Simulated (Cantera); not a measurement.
A perfectly stirred reactor is fed with 2.80 % C2H6, 20.4 % O2, 76.8 % N2, at 760 Torr; it is adiabatic with a 700 K inlet, and is followed from long to short residence time, starting on the burning branch (τ in s: 0.027, 0.015, 0.0081, 0.0044, 0.0024, 0.0013, 0.0007, 0.00038, 0.0002, 0.00011, 6e-05).

Computed with Cantera and GRI-Mech 3.0 (53 species, 325 reactions).

Q: Predict: blow-out, bracketed by the residence times tried; x(C2H6) at τ = 27.0 ms; x(O2) at τ = 27.0 ms; x(H2) at τ = 27.0 ms; x(H) at τ = 27.0 ms; x(CO) at τ = 27.0 ms; x(C2H6) at τ = 1.30 ms; x(O2) at τ = 1.30 ms; x(H2) at τ = 1.30 ms; x(H) at τ = 1.30 ms; x(CO) at τ = 1.30 ms.

A: 
```json
{
  "blow_out_bracketed_by_the_residence_times_tried": "burning at 0.200 ms, out at 0.110 ms",
  "x(C2H6) at τ = 27.0 ms": "2.61e-6",
  "x(O2) at τ = 27.0 ms": "0.104",
  "x(H2) at τ = 27.0 ms": "0.000174",
  "x(H) at τ = 27.0 ms": "5.84e-5",
  "x(CO) at τ = 27.0 ms": "0.000774",
  "x(C2H6) at τ = 1.30 ms": "2.12e-5",
  "x(O2) at τ = 1.30 ms": "0.106",
  "x(H2) at τ = 1.30 ms": "0.000900",
  "x(H) at τ = 1.30 ms": "0.000665",
  "x(CO) at τ = 1.30 ms": "0.00515"
}
```
